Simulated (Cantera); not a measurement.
**Reactions in the system Al-F-N**

Cantera with NASA thermochemical tables; ideal gases at 1 bar, condensed phases pure. Values are per mole of reaction as written; species without (g) are pure solids or liquids, kept so even where they would boil at 1 bar.

NF₃(g) + Al = AlN + 3 F(g)

```json
[
 {"T (K)": "300", "ΔH° (kJ)": "51.9", "ΔS° (J/K)": "207.4", "ΔG° (kJ)": "-10.3", "log10 K": "1.79", "condensed phases": "Al(s), AlN(s)"},
 {"T (K)": "950", "ΔH° (kJ)": "46.7", "ΔS° (J/K)": "208.1", "ΔG° (kJ)": "-151.0", "log10 K": "8.30", "condensed phases": "Al(l), AlN(s)"},
 {"T (K)": "1050", "ΔH° (kJ)": "46.8", "ΔS° (J/K)": "208.1", "ΔG° (kJ)": "-171.8", "log10 K": "8.55", "condensed phases": "Al(l), AlN(s)"},
 {"T (K)": "1150", "ΔH° (kJ)": "46.8", "ΔS° (J/K)": "208.1", "ΔG° (kJ)": "-192.6", "log10 K": "8.75", "condensed phases": "Al(l), AlN(s)"},
 {"T (K)": "1250", "ΔH° (kJ)": "46.7", "ΔS° (J/K)": "208.1", "ΔG° (kJ)": "-213.4", "log10 K": "8.92", "condensed phases": "Al(l), AlN(s)"},
 {"T (K)": "1350", "ΔH° (kJ)": "46.6", "ΔS° (J/K)": "208.0", "ΔG° (kJ)": "-234.2", "log10 K": "9.06", "condensed phases": "Al(l), AlN(s)"},
 {"T (K)": "1450", "ΔH° (kJ)": "46.4", "ΔS° (J/K)": "207.9", "ΔG° (kJ)": "-255.0", "log10 K": "9.19", "condensed phases": "Al(l), AlN(s)"},
 {"T (K)": "1550", "ΔH° (kJ)": "46.2", "ΔS° (J/K)": "207.7", "ΔG° (kJ)": "-275.8", "log10 K": "9.29", "condensed phases": "Al(l), AlN(s)"},
 {"T (K)": "1650", "ΔH° (kJ)": "46.0", "ΔS° (J/K)": "207.6", "ΔG° (kJ)": "-296.5", "log10 K": "9.39", "condensed phases": "Al(l), AlN(s)"},
 {"T (K)": "1750", "ΔH° (kJ)": "45.7", "ΔS° (J/K)": "207.4", "ΔG° (kJ)": "-317.3", "log10 K": "9.47", "condensed phases": "Al(l), AlN(s)"},
 {"T (K)": "1850", "ΔH° (kJ)": "45.4", "ΔS° (J/K)": "207.2", "ΔG° (kJ)": "-338.0", "log10 K": "9.54", "condensed phases": "Al(l), AlN(s)"}
]
```
